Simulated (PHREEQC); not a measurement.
PHREEQC input (ion-association model, wateq4f.dat):

```
SOLUTION_SPECIES
  2 NO3- + 12 H+ + 10 e- = N2 + 6 H2O  # shut off: nitrate stays nitrate
    -log_k -100
    -delta_h 0
    -analytic -100
SOLUTION 1
  temp 25
  units mmol/kgw
  pH 7 charge
  F 4.46
  Si 0.31
  As(5) 0.019
  N(5) 0.21
SOLUTION 2
  temp 25
  units mmol/kgw
  pH 7 charge
  Se(6) 0.76
  Na 1.69
  C(4) 0.17
END
SELECTED_OUTPUT 1
  -reset false
  -pH true
  -pe true
  -ionic_strength true
  -water true
  -totals As C F N Na Se Si As(3) As(5) C(-4)
    C(4) N(5) N(3) N(0) N(-3) Se(-2) Se(4) Se(6)
  -molalities H+ H3AsO4 CO3-2 F- NO3- Na+ SeO4-2 H4SiO4 H3SiO4- H2SiO4-2
    NH3 CO2 HCO3- NaCO3- NaHCO3 O2 NH4+ OH- SiF6-2 HF
    HF2- NO2- H2AsO3- HAsO3-2 AsO3-3 H4AsO3+ H2AsO4- HAsO4-2 AsO4-3 H3AsO3
    H2F2 NaF HSe- H2Se SeO3-2 H2SeO3 HSeO3- HSeO4-
  -equilibrium_phases SiO2(a) Nahcolite Natron
PRINT
  -reset false
MIX 1
  1 1
  2 0
EQUILIBRIUM_PHASES 1
  SiO2(a) 0 0
  Nahcolite 0 0
  Natron 0 0
  O2(g) -0.68 10
END
# ... the last block is repeated for the other 20 points of share of solution B
```

Selected output (columns that matter, 18 of 21 rows; share of solution B added in front):

```
share of solution B	pH	mu	As	C	F	N	Na	Se	Si	m_H+	m_H3AsO4	m_F-	m_NO3-	m_Na+
0	2.8057	0.0018888	1.9e-05	0	0.00446	0.00021	0	0	0.00031	0.0016365	4.3536e-06	0.00090042	0.00021	0
0.05	2.8241	0.0019203	1.805e-05	8.5e-06	0.004237	0.0001995	8.45e-05	3.8e-05	0.0002945	0.0015692	4.0012e-06	0.00089796	0.0001995	8.446e-05
0.1	2.8433	0.0019517	1.71e-05	1.7e-05	0.004014	0.000189	0.000169	7.6e-05	0.000279	0.0015018	3.6606e-06	0.00089583	0.000189	0.00016892
0.2	2.8845	0.0020144	1.52e-05	3.4e-05	0.003568	0.000168	0.000338	0.000152	0.000248	0.0013669	3.0163e-06	0.00089203	0.000168	0.00033784
0.25	2.9066	0.002046	1.425e-05	4.25e-05	0.003345	0.0001575	0.0004225	0.00019	0.0002325	0.0012994	2.7133e-06	0.00088991	0.0001575	0.00042231
0.3	2.9299	0.0020779	1.33e-05	5.1e-05	0.003122	0.000147	0.000507	0.000228	0.000217	0.0012319	2.4234e-06	0.0008872	0.000147	0.00050677
0.35	2.9546	0.0021102	1.235e-05	5.95e-05	0.002899	0.0001365	0.0005915	0.000266	0.0002015	0.0011642	2.1469e-06	0.00088334	0.0001365	0.00059123
0.4	2.9809	0.0021431	1.14e-05	6.8e-05	0.002676	0.000126	0.000676	0.000304	0.000186	0.0010962	1.884e-06	0.00087757	0.000126	0.00067569
0.45	3.0091	0.0021767	1.045e-05	7.65e-05	0.002453	0.0001155	0.0007605	0.000342	0.0001705	0.0010276	1.6348e-06	0.00086876	0.0001155	0.00076016
0.55	3.0736	0.0022464	8.55e-06	9.35e-05	0.002007	9.45e-05	0.0009295	0.000418	0.0001395	0.00088626	1.1775e-06	0.00083483	9.45e-05	0.0009291
0.6	3.112	0.0022822	7.6e-06	0.000102	0.001784	8.4e-05	0.001014	0.000456	0.000124	0.00081164	9.6918e-07	0.00080443	8.4e-05	0.0010136
0.65	3.1567	0.0023178	6.65e-06	0.0001105	0.001561	7.35e-05	0.0010985	0.000494	0.0001085	0.00073244	7.7442e-07	0.00076121	7.35e-05	0.0010981
0.7	3.2107	0.0023513	5.7e-06	0.000119	0.001338	6.3e-05	0.001183	0.000532	9.3e-05	0.00064706	5.9411e-07	0.00070393	6.3e-05	0.0011826
0.75	3.278	0.0023804	4.75e-06	0.0001275	0.001115	5.25e-05	0.0012675	0.00057	7.75e-05	0.00055427	4.3029e-07	0.00063368	5.25e-05	0.0012671
0.8	3.366	0.0024024	3.8e-06	0.000136	0.000892	4.2e-05	0.001352	0.000608	6.2e-05	0.00045276	2.8581e-07	0.00055185	4.2e-05	0.0013516
0.9	3.6961	0.0024111	1.9e-06	0.000153	0.000446	2.1e-05	0.001521	0.000684	3.1e-05	0.00021171	6.9583e-08	0.00034643	2.1e-05	0.0015207
0.95	4.2666	0.0023827	9.5e-07	0.0001615	0.000223	1.05e-05	0.0016055	0.000722	1.55e-05	5.6902e-05	9.6033e-09	0.0002069	1.05e-05	0.0016053
1	8.125	0.0024511	0	0.00017	0	0	0.00169	0.00076	0	7.8898e-09	0	0	0	0.0016898
```

SiF6-2 is the database's only silicon fluoride.
